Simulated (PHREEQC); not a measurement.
Part of a PHREEQC output (ion-association model, wateq4f.dat) (species under 1e-09 mol/kgw left out):

```
Initial solution 1.

-----------------------------Solution composition------------------------------

	Elements           Molality       Moles

	B                 1.064e-06   1.064e-06
	Ca                1.756e-03   1.756e-03
	Cl                2.200e-03   2.200e-03
	K                 3.350e-04   3.350e-04
	Li                3.055e-05   3.055e-05
	Mg                7.363e-04   7.363e-04
	Na                4.828e-03   4.828e-03
	Ni                1.771e-05   1.771e-05
	S(6)              1.509e-02   1.509e-02
	Zn                4.895e-05   4.895e-05

----------------------------Description of solution----------------------------

                                       pH  =   1.950
                                       pe  =   8.800
                        Activity of water  =   0.999
                 Ionic strength (mol/kgw)  =   3.335e-02
                       Mass of water (kg)  =   1.000e+00
                 Total alkalinity (eq/kg)  =  -1.858e-02
                       Temperature (°C)  =  25.00
                  Electrical balance (eq)  =  -3.494e-03
 Percent error, 100*(Cat-|An|)/(Cat+|An|)  =  -7.54
                               Iterations  =   5
                                  Total H  = 1.110310e+02
                                  Total O  = 5.556660e+01

----------------------------Distribution of species----------------------------

                                               Log       Log       Log    mole V
   Species          Molality    Activity  Molality  Activity     Gamma  cm³/mol

   H+              1.290e-02   1.122e-02    -1.890    -1.950    -0.060      0.00
   H2O             5.551e+01   9.994e-01     1.744    -0.000     0.000     18.07
B             1.064e-06
   H3BO3           1.064e-06   1.072e-06    -5.973    -5.970     0.003     (0)
Ca            1.756e-03
   Ca+2            1.180e-03   6.178e-04    -2.928    -3.209    -0.281     (0)
   CaSO4           5.344e-04   5.385e-04    -3.272    -3.269     0.003     (0)
   CaHSO4+         4.194e-05   3.540e-05    -4.377    -4.451    -0.074     (0)
Cl            2.200e-03
   Cl-             2.200e-03   1.845e-03    -2.658    -2.734    -0.076     (0)
   ZnCl+           9.719e-08   8.175e-08    -7.012    -7.087    -0.075     (0)
   NiCl+           3.446e-08   2.909e-08    -7.463    -7.536    -0.074     (0)
K             3.350e-04
   K+              3.252e-04   2.727e-04    -3.488    -3.564    -0.076     (0)
   KSO4-           9.843e-06   8.371e-06    -5.007    -5.077    -0.070     (0)
Li            3.055e-05
   Li+             2.998e-05   2.560e-05    -4.523    -4.592    -0.068     (0)
   LiSO4-          5.759e-07   4.883e-07    -6.240    -6.311    -0.072     (0)
Mg            7.363e-04
   Mg+2            4.776e-04   2.545e-04    -3.321    -3.594    -0.273     (0)
   MgSO4           2.586e-04   2.606e-04    -3.587    -3.584     0.003     (0)
Na            4.828e-03
   Na+             4.725e-03   3.998e-03    -2.326    -2.398    -0.073     (0)
   NaSO4-          1.029e-04   8.754e-05    -3.987    -4.058    -0.070     (0)
Ni            1.771e-05
   Ni+2            1.237e-05   6.277e-06    -4.908    -5.202    -0.295     (0)
   NiSO4           5.307e-06   5.348e-06    -5.275    -5.272     0.003     (0)
   NiCl+           3.446e-08   2.909e-08    -7.463    -7.536    -0.074     (0)
   Ni(SO4)2-2      2.473e-09   1.255e-09    -8.607    -8.901    -0.295     (0)
S(6)          1.509e-02
   SO4-2           8.478e-03   4.369e-03    -2.072    -2.360    -0.288     (0)
   HSO4-           5.643e-03   4.766e-03    -2.248    -2.322    -0.073     (0)
   CaSO4           5.344e-04   5.385e-04    -3.272    -3.269     0.003     (0)
   MgSO4           2.586e-04   2.606e-04    -3.587    -3.584     0.003     (0)
   NaSO4-          1.029e-04   8.754e-05    -3.987    -4.058    -0.070     (0)
   CaHSO4+         4.194e-05   3.540e-05    -4.377    -4.451    -0.074     (0)
   ZnSO4           1.673e-05   1.686e-05    -4.776    -4.773     0.003     (0)
   KSO4-           9.843e-06   8.371e-06    -5.007    -5.077    -0.070     (0)
   NiSO4           5.307e-06   5.348e-06    -5.275    -5.272     0.003     (0)
   Zn(SO4)2-2      1.180e-06   5.989e-07    -5.928    -6.223    -0.295     (0)
   LiSO4-          5.759e-07   4.883e-07    -6.240    -6.311    -0.072     (0)
   Ni(SO4)2-2      2.473e-09   1.255e-09    -8.607    -8.901    -0.295     (0)
Zn            4.895e-05
   Zn+2            3.094e-05   1.647e-05    -4.509    -4.783    -0.274     (0)
   ZnSO4           1.673e-05   1.686e-05    -4.776    -4.773     0.003     (0)
   Zn(SO4)2-2      1.180e-06   5.989e-07    -5.928    -6.223    -0.295     (0)
   ZnCl+           9.719e-08   8.175e-08    -7.012    -7.087    -0.075     (0)

------------------------------Saturation indices-------------------------------

  Phase               SI** log IAP   log K(298 K,   1 atm)

  Bianchite        -5.38     -7.14   -1.76  ZnSO4:6H2O
  Brucite         -16.53      0.31   16.84  Mg(OH)2
  Bunsenite       -13.75     -1.30   12.45  NiO
  Epsomite         -3.82     -5.96   -2.14  MgSO4:7H2O
  Goslarite        -5.18     -7.14   -1.96  ZnSO4:7H2O
  Gypsum           -0.99     -5.57   -4.58  CaSO4:2H2O
  H2(g)           -21.50    -24.65   -3.15  H2
  H2O(g)           -1.51     -0.00    1.51  H2O
  Halite           -6.71     -5.13    1.58  NaCl
  Mirabilite       -6.04     -7.16   -1.11  Na2SO4:10H2O
  Morenosite       -5.20     -7.56   -2.36  NiSO4:7H2O
  Ni(OH)2         -12.10     -1.30   10.80  Ni(OH)2
  Ni4(OH)6SO4     -43.47    -11.47   32.00  Ni4(OH)6SO4
  O2(g)           -40.19    -43.08   -2.89  O2
  Portlandite     -22.11      0.69   22.80  Ca(OH)2
  Retgersite       -5.52     -7.56   -2.04  NiSO4:6H2O
  Thenardite       -6.98     -7.16   -0.18  Na2SO4
  Zincite(c)      -12.02     -0.88   11.14  ZnO
  Zincosite       -10.15     -7.14    3.01  ZnSO4
  Zn(OH)2-a       -13.33     -0.88   12.45  Zn(OH)2
  Zn(OH)2-b       -12.63     -0.88   11.75  Zn(OH)2
  Zn(OH)2-c       -13.08     -0.88   12.20  Zn(OH)2
  Zn(OH)2-e       -12.38     -0.88   11.50  Zn(OH)2
  Zn(OH)2-g       -12.59     -0.88   11.71  Zn(OH)2
  Zn2(OH)2SO4     -15.53     -8.03    7.50  Zn2(OH)2SO4
  Zn2(OH)3Cl      -21.65     -6.45   15.20  Zn2(OH)3Cl
  Zn3O(SO4)2      -34.19    -15.17   19.02  ZnO:2ZnSO4
  Zn4(OH)6SO4     -38.19     -9.79   28.40  Zn4(OH)6SO4
  Zn5(OH)8Cl2     -52.29    -13.79   38.50  Zn5(OH)8Cl2
  ZnCl2           -17.28    -10.25    7.03  ZnCl2
  ZnMetal         -48.14    -22.38   25.76  Zn
  ZnO(a)          -12.19     -0.88   11.31  ZnO
  ZnSO4:H2O        -6.57     -7.14   -0.57  ZnSO4:H2O

**For a gas, SI = log10(fugacity). Fugacity = pressure * phi / 1 atm.
  For ideal gases, phi = 1.
```

Question: What share of the Na does its main species hold, and what mean charge does dissolved Na carry?

Answer: Na+ holds 98 % of the Na; over all its species the charge per Na is 0.96.

This is a speciation only: nothing precipitates in the calculation. Species that the database lacks are ignored. Rows of some solids may be left out of the saturation table.
